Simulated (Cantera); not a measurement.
Charge: 1 mol Cu2O, 1.5 mol C, 0.27 mol N2, 0.91 mol CO, equilibrated at 2348 K and 1500 Torr.

These are equilibrium values from Cantera (NASA tables, ideal gas, pure condensed phases), not measurements of a reactor. Candidate condensed phases: C, Cu, CuO, Cu2O; 27 gas species. The numbers say what is thermodynamically allowed, not how fast it happens.

Task: What is the equilibrium state?

Result: 
| Property | Value |
|---|---|
| x(CO) | 0.847 |
| x(N2) | 0.120 |
| x(Cu) | 0.0333 |
| x(Cu2) | 0.000369 |
| x(CO2) | 9.06e-6 |
| x(CN) | 6.57e-6 |
| x(C2N2) | 3.52e-6 |
| n(C(graphite)) | 0.500 mol |
| n(Cu(l)) | 1.92 mol |
| gas amount | 2.256 mol |
